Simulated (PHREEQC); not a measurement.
Dissolve 0.49 mol/kgw CaCl2, 0.0011 mol/kgw NaF and 0.019 mol/kgw NaCl at 25 °C. Closed to the air; pH follows from the charge balance.

The numbers come from PHREEQC with the ion-association model, phreeqc.dat.

Task: Give the saturation index SI = log(IAP/K) of Halite (NaCl), Fluorite (CaF2), before anything precipitates. Which could form?

Result: Halite -3.61; Fluorite +3.27. Supersaturated: Fluorite. (pH 6.84.)

Caution: at this ionic strength the ion-association model is outside its range; a Pitzer model would be the better tool where its parameters exist.

A positive SI says that a solid can form, not how fast.
